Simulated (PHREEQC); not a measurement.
H2SO4 is added in steps, without added water, to 1 kg of water holding 0.19 mol/kgw NH4HF2, 0.021 mol/kgw (NH4)2SiF6, 1.8e-05 mol/kgw H3AsO4 and 0.00047 mol/kgw HCl, at 44 °C. Oxygen alone is held at its pressure in air (log pO2 = -0.68). The system is closed to CO2. Solids allowed: Chalcedony. Others were left out.

Base run: PHREEQC, ion-association model, wateq4f.dat. Each further column changes one thing. The table gives pH.

| H2SO4 added (mol) | base | HCl from 0.00047 to 0.00235 mol/kgw | (NH4)2SiF6 replaced by CsF at the same molality | NH4HF2 from 0.19 to 0.285 mol/kgw | no solid may form |
|---|---|---|---|---|---|
| 0 | 3.24 | 3.23 | ___ | 3.25 | 3.24 |
| 0.0075 | 3.16 | 3.14 | 3.24 | ___ | 3.16 |
| 0.015 | 3.07 | 3.06 | 3.15 | ___ | 3.07 |
| 0.0225 | 2.98 | 2.97 | 3.07 | 3.06 | 2.98 |
| 0.03 | 2.89 | 2.88 | 2.98 | 2.99 | 2.89 |
| 0.0375 | 2.80 | 2.79 | 2.90 | 2.93 | 2.80 |
| 0.045 | 2.71 | 2.70 | ___ | 2.87 | 2.71 |
| 0.055 | 2.58 | 2.57 | 2.70 | 2.78 | 2.58 |
| 0.0625 | 2.49 | 2.47 | ___ | ___ | 2.49 |
| 0.07 | 2.38 | 2.37 | 2.52 | 2.66 | 2.38 |
| 0.0775 | 2.28 | 2.27 | 2.42 | 2.59 | 2.28 |
| 0.085 | 2.17 | 2.16 | 2.32 | 2.52 | 2.17 |
| 0.0925 | 2.07 | 2.06 | 2.23 | 2.45 | 2.07 |
| 0.1 | 1.97 | 1.96 | ___ | 2.38 | 1.97 |

**Question.** Fill in the missing entries.

**Answer.** 
- 0, (NH4)2SiF6 replaced by CsF at the same molality: 3.32
- 0.0075, NH4HF2 from 0.19 to 0.285 mol/kgw: 3.18
- 0.015, NH4HF2 from 0.19 to 0.285 mol/kgw: 3.12
- 0.045, (NH4)2SiF6 replaced by CsF at the same molality: 2.81
- 0.0625, (NH4)2SiF6 replaced by CsF at the same molality: 2.61
- 0.0625, NH4HF2 from 0.19 to 0.285 mol/kgw: 2.72
- 0.1, (NH4)2SiF6 replaced by CsF at the same molality: 2.13

wateq4f.dat counts part of the HF as a dimer, H2F2, which phreeqc.dat doesn't know; its constant is uncertain. At this temperature some constants are extrapolated from 25 °C, and those without enthalpy data are left unchanged. SiF6-2 is the database's only silicon fluoride.
